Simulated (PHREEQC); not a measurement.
Solution (25 °C): 0.0069 mol CaCl2 and 0.0027 mol Na2SO4 per kg of water. Closed to the air; pH follows from the charge balance.

Equilibrium calculation in PHREEQC: ion-association model, wateq4f.dat.

### Question
Give the saturation index SI = log(IAP/K) of Gypsum (CaSO4:2H2O), Halite (NaCl), before anything precipitates. Which could form?

### Answer
Gypsum -0.86; Halite -5.85. All of them are undersaturated.
